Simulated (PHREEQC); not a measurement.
Part of a PHREEQC output (ion-association model, phreeqc.dat) (species under 1e-09 mol/kgw left out):

```
Initial solution 1.

-----------------------------Solution composition------------------------------

	Elements           Molality       Moles

	Cl                1.220e-01   1.220e-01
	Cu(2)             2.400e-01   2.400e-01
	K                 1.000e-01   1.000e-01
	N(5)              4.800e-01   4.800e-01

----------------------------Description of solution----------------------------

                                       pH  =   1.783      Charge balance
                                       pe  =   4.000
    Specific Conductance (µS/cm,  25°C)  = 48534
                        Density (g/cm³)  =   1.03781
                               Volume (L)  =   1.01490
                        Activity of water  =   0.984
                 Ionic strength (mol/kgw)  =   8.127e-01
                       Mass of water (kg)  =   1.000e+00
                 Total alkalinity (eq/kg)  =  -2.200e-02
                       Temperature (°C)  =  25.00
                  Electrical balance (eq)  =   6.944e-12
 Percent error, 100*(Cat-|An|)/(Cat+|An|)  =   0.00
                               Iterations  =   7
                                  Total H  = 1.110344e+02
                                  Total O  = 5.694622e+01

----------------------------Distribution of species----------------------------

                                               Log       Log       Log    mole V
   Species          Molality    Activity  Molality  Activity     Gamma  cm³/mol

   H+              2.200e-02   1.648e-02    -1.658    -1.783    -0.125      0.00
   H2O             5.551e+01   9.839e-01     1.744    -0.007     0.000     18.07
Cl            1.220e-01
   Cl-             1.072e-01   6.646e-02    -0.970    -1.177    -0.208     18.86
   CuCl+           1.425e-02   8.777e-03    -1.846    -2.057    -0.210      2.10
   CuCl2           2.598e-04   3.132e-04    -3.585    -3.504     0.081     31.02
   CuCl3-          1.199e-07   7.386e-08    -6.921    -7.132    -0.210     (0)
Cu(2)         2.400e-01
   Cu+2            2.255e-01   4.907e-02    -0.647    -1.309    -0.662    -25.22
   CuCl+           1.425e-02   8.777e-03    -1.846    -2.057    -0.210      2.10
   CuCl2           2.598e-04   3.132e-04    -3.585    -3.504     0.081     31.02
   CuCl3-          1.199e-07   7.386e-08    -6.921    -7.132    -0.210     (0)
   CuOH+           4.756e-08   2.929e-08    -7.323    -7.533    -0.210     (0)
   Cu2(OH)2+2      1.108e-09   3.755e-10    -8.956    -9.425    -0.470     (0)
K             1.000e-01
   K+              1.000e-01   6.115e-02    -1.000    -1.214    -0.214      9.74
N(5)          4.800e-01
   NO3-            4.800e-01   2.740e-01    -0.319    -0.562    -0.243     30.38

------------------------------Saturation indices-------------------------------

  Phase               SI** log IAP   log K(298 K,   1 atm)

  H2(g)           -11.61    -14.72   -3.10  H2
  H2O(g)           -1.51     -0.01    1.50  H2O
  O2(g)           -60.07    -62.96   -2.89  O2
  Sylvite          -3.29     -2.39    0.90  KCl

**For a gas, SI = log10(fugacity). Fugacity = pressure * phi / 1 atm.
  For ideal gases, phi = 1.
```

Question: What share of the Cu does its main species hold, and what mean charge does dissolved Cu carry?

Answer: Cu+2 holds 94 % of the Cu; over all its species the charge per Cu is 1.94.

This is a speciation only: nothing precipitates in the calculation. Ionic strength above about 0.7 mol/kgw puts this run outside the model's range. Rows of some solids may be left out of the saturation table. The pe isn't typed and stays at its default of 4, so the indices of metals, sulfur and redox gases mean little.
